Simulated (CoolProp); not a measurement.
A single-stage vapour-compression cycle with the fluid: evaporating at 225.15 K (dew point), condensing at 259.15 K (bubble point), superheat 0 K, subcooling 0 K, compressor efficiency 0.7, no pressure losses. The same conditions are run with several fluids, on thermodynamics alone (safety and materials aside).

The numbers come from the reference Helmholtz-energy equation of state of each fluid (1-butene: Lemmon 2005; isobutene: Lemmon 2005; ethylene: Smukala 2000; R1234ze(E): Thol 2016; R142b: Lemmon 2006; hydrogen chloride: Thol 2018) in CoolProp.

```json
[
 {"fluid": "1-butene", "cooling COP": "4.16", "pressure ratio": "5.31", "discharge temperature (K)": "289.9", "refrigerating effect (kJ/kg)": "[?]", "volumetric capacity (kJ/m³)": "152"},
 {"fluid": "isobutene", "cooling COP": "4.15", "pressure ratio": "5.29", "discharge temperature (K)": "287.0", "refrigerating effect (kJ/kg)": "355", "volumetric capacity (kJ/m³)": "156"},
 {"fluid": "ethylene", "cooling COP": "3.36", "pressure ratio": "2.60", "discharge temperature (K)": "[?]", "refrigerating effect (kJ/kg)": "274", "volumetric capacity (kJ/m³)": "5660"},
 {"fluid": "R1234ze(E)", "cooling COP": "4.07", "pressure ratio": "[?]", "discharge temperature (K)": "279.3", "refrigerating effect (kJ/kg)": "169", "volumetric capacity (kJ/m³)": "245"},
 {"fluid": "R142b", "cooling COP": "4.15", "pressure ratio": "5.46", "discharge temperature (K)": "291.6", "refrigerating effect (kJ/kg)": "203", "volumetric capacity (kJ/m³)": "167"},
 {"fluid": "hydrogen chloride", "cooling COP": "3.83", "pressure ratio": "3.10", "discharge temperature (K)": "336.7", "refrigerating effect (kJ/kg)": "338", "volumetric capacity (kJ/m³)": "4130"}
]
```

Complete the blanks.


- 1-butene, refrigerating effect (kJ/kg): 358
- ethylene, discharge temperature (K): 295.8
- R1234ze(E), pressure ratio: 5.32
